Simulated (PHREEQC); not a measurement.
Predominance of Fe at 25 °C: total Fe 2e-05 mol/kgw, in an inert sodium salt; pH is set by adding NaOH or an inert acid, and the ionic strength runs from 0.10 to 0.24 mol/kgw over the map. No CO2 enters from the air. The second axis is pe, inside the stability field of water, with full redox equilibrium. Only these solids could form: Hematite, Magnetite.  Each point names the form that holds most of the Fe.

The numbers come from PHREEQC with the ion-association model, wateq4f.dat.

Problem. Which form predominates at each of these points? (1) pH 1, pe 5 (Eh 0.30 V); (2) pH 10, pe -8 (Eh -0.47 V); (3) pH 13, pe -11 (Eh -0.65 V); (4) pH 11, pe 8 (Eh 0.47 V); (5) pH 1, pe 2 (Eh 0.12 V); (6) pH 13, pe 4 (Eh 0.24 V).

Solution. (1) Fe+2; (2) Magnetite (solid); (3) Magnetite (solid); (4) Hematite (solid); (5) Fe+2; (6) Hematite (solid).

Phases and species missing from the database can't appear, and slow reactions may keep a real system off this map.  Solid Fe(OH)2 and iron metal are not in the database.
